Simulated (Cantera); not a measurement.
# Adiabatic ignition

An adiabatic, constant-pressure homogeneous reactor starts with C2H4 : O2 : N2 = 1 : 1.3 : 4.9 (molar parts), equivalence ratio 2.3, at 1500 K and 0.681 atm.

Computed with Cantera and GRI-Mech 3.0 (53 species, 325 reactions). GRI-Mech 3.0 was tuned for natural gas; its chemistry of ethylene as a main component is partial and can be far from experiment.

```tsv
t (s)	T (K)	x C2H4	x O2	x NO	x HCN	x NO2	x C2H	x C2H2
6.00e-6	1500	0.139	0.181	<1e-12	<1e-12	<1e-12	<1e-12	6.94e-6
1.91e-5	1500	0.139	0.180	<1e-12	<1e-12	<1e-12	1.57e-11	2.71e-5
6.07e-5	2709	3.43e-5	0.000484	7.96e-5	0.000327	1.18e-9	0.000145	0.0163
0.000193	2707	3.08e-6	5.59e-6	0.000273	0.000697	2.21e-9	2.11e-5	0.00315
0.000614	2675	2.04e-10	7.84e-6	0.000687	0.000250	4.58e-9	2.35e-8	2.86e-6
0.00195	2633	<1e-12	1.71e-5	0.000546	7.91e-7	3.42e-9	<1e-12	<1e-12
0.00621	2627	<1e-12	1.94e-5	0.000295	3.27e-7	1.84e-9	<1e-12	<1e-12
0.0198	2628	<1e-12	1.95e-5	0.000230	2.61e-7	1.44e-9	<1e-12	<1e-12
0.0629	2628	<1e-12	1.95e-5	0.000229	2.60e-7	1.43e-9	<1e-12	<1e-12
0.200	2628	<1e-12	1.95e-5	0.000229	2.60e-7	1.43e-9	<1e-12	<1e-12
```
x: mole fraction; the columns are a selection and need not sum to one.

* **time of steepest temperature rise**: 36.4 µs
* **temperature at 0.200 s**: 2628 K
* **equilibrium temperature**: 2628 K
* **x(C2H4) at 0.200 s**: <1e-12 (gas-phase equilibrium <1e-12)
* **x(O2) at 0.200 s**: 1.95e-5 (gas-phase equilibrium 1.95e-5)
* **x(NO) at 0.200 s**: 0.000229 (gas-phase equilibrium 0.000229)
